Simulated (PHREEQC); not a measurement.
PHREEQC input (ion-association model, phreeqc.dat):

```
SOLUTION 1
  temp 25
  units mmol/kgw
  pH 7 charge
  Ca 2.7
  P 0.076
  Na 0.076
END
```

Output (species under 1e-08 mol/kgw left out):

```
Initial solution 1.

-----------------------------Solution composition------------------------------

	Elements           Molality       Moles

	Ca                2.700e-03   2.700e-03
	Na                7.600e-05   7.600e-05
	P                 7.600e-05   7.600e-05

----------------------------Description of solution----------------------------

                                       pH  =  11.662      Charge balance
                                       pe  =   4.000
    Specific Conductance (µS/cm,  25°C)  = 1212
                        Density (g/cm³)  =   0.99731
                               Volume (L)  =   1.00290
                        Activity of water  =   1.000
                 Ionic strength (mol/kgw)  =   7.659e-03
                       Mass of water (kg)  =   1.000e+00
                 Total alkalinity (eq/kg)  =   5.400e-03
                       Temperature (°C)  =  25.00
                  Electrical balance (eq)  =  -3.739e-17
 Percent error, 100*(Cat-|An|)/(Cat+|An|)  =  -0.00
                               Iterations  =  11
                                  Total H  = 1.110177e+02
                                  Total O  = 5.551177e+01

----------------------------Distribution of species----------------------------

                                               Log       Log       Log    mole V
   Species          Molality    Activity  Molality  Activity     Gamma  cm³/mol

   OH-             5.103e-03   4.648e-03    -2.292    -2.333    -0.041     -4.05
   H2O             5.551e+01   9.999e-01     1.744    -0.000     0.000     18.07
Ca            2.700e-03
   Ca+2            2.479e-03   1.736e-03    -2.606    -2.761    -0.155    -17.96
   CaOH+           1.450e-04   1.323e-04    -3.839    -3.878    -0.040     (0)
   CaPO4-          7.581e-05   6.936e-05    -4.120    -4.159    -0.039     (0)
   CaHPO4          6.371e-08   6.382e-08    -7.196    -7.195     0.001     (0)
Na            7.600e-05
   Na+             7.600e-05   6.942e-05    -4.119    -4.159    -0.039     -1.40
P             7.600e-05
   CaPO4-          7.581e-05   6.936e-05    -4.120    -4.159    -0.039     (0)
   HPO4-2          9.608e-08   6.707e-08    -7.017    -7.173    -0.156      6.92
   CaHPO4          6.371e-08   6.382e-08    -7.196    -7.195     0.001     (0)
   PO4-3           3.183e-08   1.389e-08    -7.497    -7.857    -0.360    -22.77

------------------------------Saturation indices-------------------------------

  Phase               SI** log IAP   log K(298 K,   1 atm)

  H2(g)           -31.37    -34.47   -3.10  H2
  H2O(g)           -1.50     -0.00    1.50  H2O
  Hydroxyapatite   14.75     11.33   -3.42  Ca5(PO4)3OH
  O2(g)           -20.54    -23.43   -2.89  O2

**For a gas, SI = log10(fugacity). Fugacity = pressure * phi / 1 atm.
  For ideal gases, phi = 1.
```

No solid was allowed to form. Saturation is exceeded, for instance for Hydroxyapatite; the values hold only as long as no solid forms. Rows of some solids may be left out of the saturation table. The pe isn't typed and stays at its default of 4, so the indices of metals, sulfur and redox gases mean little. The printed conductance leaves out ions that have no diffusion coefficient in the database.
